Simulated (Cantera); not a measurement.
**Reactions in the system Al-F-N**

Cantera with NASA thermochemical tables; ideal gases at 1 bar, condensed phases pure. Values are per mole of reaction as written; species without (g) are pure solids or liquids, kept so even where they would boil at 1 bar.

NF₃(g) + Al ⇌ N(g) + AlF₃(g)

```json
[
 {"T (K)": "300", "ΔH° (kJ)": "-604.9", "ΔS° (J/K)": "140.9", "ΔG° (kJ)": "-647.2", "log10 K": "112.69", "condensed phases": "Al(s)"},
 {"T (K)": "2050", "ΔH° (kJ)": "-633.2", "ΔS° (J/K)": "115.9", "ΔG° (kJ)": "-870.8", "log10 K": "22.19", "condensed phases": "Al(l)"},
 {"T (K)": "2100", "ΔH° (kJ)": "-634.0", "ΔS° (J/K)": "115.5", "ΔG° (kJ)": "-876.6", "log10 K": "21.80", "condensed phases": "Al(l)"},
 {"T (K)": "2150", "ΔH° (kJ)": "-634.7", "ΔS° (J/K)": "115.2", "ΔG° (kJ)": "-882.4", "log10 K": "21.44", "condensed phases": "Al(l)"},
 {"T (K)": "2200", "ΔH° (kJ)": "-635.5", "ΔS° (J/K)": "114.8", "ΔG° (kJ)": "-888.1", "log10 K": "21.09", "condensed phases": "Al(l)"},
 {"T (K)": "2250", "ΔH° (kJ)": "-636.3", "ΔS° (J/K)": "114.5", "ΔG° (kJ)": "-893.8", "log10 K": "20.75", "condensed phases": "Al(l)"},
 {"T (K)": "2300", "ΔH° (kJ)": "-637.0", "ΔS° (J/K)": "114.1", "ΔG° (kJ)": "-899.6", "log10 K": "20.43", "condensed phases": "Al(l)"},
 {"T (K)": "2350", "ΔH° (kJ)": "-637.8", "ΔS° (J/K)": "113.8", "ΔG° (kJ)": "-905.3", "log10 K": "20.12", "condensed phases": "Al(l)"},
 {"T (K)": "2400", "ΔH° (kJ)": "-638.6", "ΔS° (J/K)": "113.5", "ΔG° (kJ)": "-910.9", "log10 K": "19.83", "condensed phases": "Al(l)"},
 {"T (K)": "2450", "ΔH° (kJ)": "-639.4", "ΔS° (J/K)": "113.2", "ΔG° (kJ)": "-916.6", "log10 K": "19.54", "condensed phases": "Al(l)"}
]
```
